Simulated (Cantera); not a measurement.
Input: 1 mol SF6, 2.3 mol H2O, 1 mol O2, at 1.00 bar.

These are equilibrium values from Cantera (NASA tables, ideal gas, pure condensed phases), not measurements of a reactor. Candidate condensed phases: H2O, H2SO4, S; 43 gas species. The tables' values for SOF2, SF3 are old estimates; treat these amounts as uncertain. Equilibrium is a limit: real reactors are often held back by kinetics, nucleation or transport.

log p: log10 of the partial pressure in bar; nothing condenses.

| T (K) | log p HF | log p O2 | log p F | log p SO2 | log p SO2F2 | log p O | log p SO | log p SOF2 |
|---|---|---|---|---|---|---|---|---|
| 1173 | -0.17 | -0.77 | -6.11 | -1.40 | -0.98 | -8.24 | -10.41 | -4.99 |
| 1373 | -0.17 | -0.77 | -4.11 | -1.36 | -0.99 | -6.60 | -8.41 | -3.62 |
| 1573 | -0.17 | -0.77 | -2.62 | -1.35 | -1.00 | -5.36 | -6.93 | -2.61 |
| 1773 | -0.18 | -0.77 | -1.57 | -1.25 | -1.12 | -4.41 | -5.70 | -1.94 |
| 1973 | -0.22 | -0.80 | -0.99 | -1.04 | -1.61 | -3.66 | -4.58 | -1.79 |
| 2173 | -0.24 | -0.84 | -0.80 | -0.94 | -2.63 | -3.06 | -3.72 | -2.27 |
| 2373 | -0.25 | -0.85 | -0.77 | -0.92 | [?] | [?] | [?] | -3.02 |
| 2573 | -0.25 | -0.86 | -0.77 | -0.92 | -4.86 | -2.12 | -2.57 | -3.71 |
| 2773 | -0.25 | -0.87 | -0.77 | -0.94 | [?] | [?] | [?] | -4.33 |
| 2973 | -0.26 | -0.90 | -0.77 | -0.99 | -6.61 | -1.43 | -1.79 | -4.89 |
| 3173 | -0.28 | -0.94 | -0.78 | -1.08 | -7.38 | -1.17 | -1.53 | -5.41 |

### Question
Some entries are withheld; supply them.

### Answer

- 2373, log p SO2F2: -3.80
- 2373, log p O: -2.55
- 2373, log p SO: -3.08
- 2773, log p SO2F2: -5.78
- 2773, log p O: -1.75
- 2773, log p SO: -2.14
